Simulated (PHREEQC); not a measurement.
PHREEQC input (Pitzer model, pitzer.dat):

```
SOLUTION 1
  temp 36
  units mmol/kgw
  pH 7 charge
  Cl 3.6
  Mg 18.8
  C(4) 14
  S(6) 17
END
```

Output (species under 1e-08 mol/kgw left out):

```
Initial solution 1.

-----------------------------Solution composition------------------------------

	Elements           Molality       Moles

	C(4)              1.400e-02   1.400e-02
	Cl                3.600e-03   3.600e-03
	Mg                1.880e-02   1.880e-02
	S(6)              1.700e-02   1.700e-02

----------------------------Description of solution----------------------------

                                       pH  =   4.181      Charge balance
                                       pe  =   4.000
    Specific Conductance (µS/cm,  36°C)  = 4618
                        Density (g/cm³)  =   0.99607
                               Volume (L)  =   1.00679
                        Activity of water  =   0.999
                 Ionic strength (mol/kgw)  =   7.343e-02
                       Mass of water (kg)  =   1.000e+00
                 Total alkalinity (eq/kg)  =   3.148e-17
                       Total CO2 (mol/kg)  =   1.400e-02
                       Temperature (°C)  =  36.00
                  Electrical balance (eq)  =  -1.039e-13
 Percent error, 100*(Cat-|An|)/(Cat+|An|)  =  -0.00
                               Iterations  =  14
                         Gamma iterations  =   3
                      Osmotic coefficient  =   0.79563
                         Density of water  =   0.99368
                                  Total H  = 1.110127e+02
                                  Total O  = 5.560236e+01

----------------------------Distribution of species----------------------------

                                                    MacInnes  MacInnes
                                MacInnes       Log       Log       Log    mole V
   Species          Molality    Activity  Molality  Activity     Gamma  cm³/mol

   H+              8.316e-05   6.589e-05    -4.080    -4.181    -0.101      0.00
   H2O             5.551e+01   9.992e-01     1.744    -0.000     0.000     18.13
C(4)          1.400e-02
   CO2             1.386e-02   1.398e-02    -1.858    -1.854     0.004     34.97
   HCO3-           1.401e-04   1.070e-04    -3.854    -3.970    -0.117     25.73
Cl            3.600e-03
   Cl-             3.600e-03   2.834e-03    -2.444    -2.548    -0.104     18.51
Mg            1.880e-02
   Mg+2            1.880e-02   6.756e-03    -1.726    -2.170    -0.444    -21.57
S(6)          1.700e-02
   SO4-2           1.694e-02   5.255e-03    -1.771    -2.279    -0.508     16.53
   HSO4-           5.695e-05   4.504e-05    -4.244    -4.346    -0.102     41.10

------------------------------Saturation indices-------------------------------

  Phase               SI** log IAP   log K(309 K,   1 atm)

  Bischofite      -11.72     -7.27    4.46  MgCl2:6H2O
  Brucite         -10.35    -21.11  -10.75  Mg(OH)2
  CO2(g)           -0.27     -1.85   -1.59  CO2
  Epsomite         -2.68     -4.45   -1.77  MgSO4:7H2O
  H2O(g)           -1.23     -0.00    1.23  H2O
  Hexahydrite      -2.85     -4.45   -1.60  MgSO4:6H2O
  Kieserite        -3.98     -4.45   -0.47  MgSO4:H2O
  Leonhardite      -3.56     -4.45   -0.89  MgSO4:4H2O
  Magnesite        -4.34    -12.22   -7.87  MgCO3
  MgCl2_2H2O      -20.94     -7.27   13.67  MgCl2:2H2O
  MgCl2_4H2O      -14.02     -7.27    6.76  MgCl2:4H2O
  Pentahydrite     -3.17     -4.45   -1.28  MgSO4:5H2O

**For a gas, SI = log10(fugacity). Fugacity = pressure * phi / 1 atm.
  For ideal gases, phi = 1.
```

Precipitation was switched off in this run. At this temperature some constants are extrapolated from 25 °C, and those without enthalpy data are left unchanged. Rows of some solids may be left out of the saturation table. The pe isn't typed and stays at its default of 4, so the indices of metals, sulfur and redox gases mean little. Solids whose constants lack an enthalpy keep their 25 °C log K in the table.
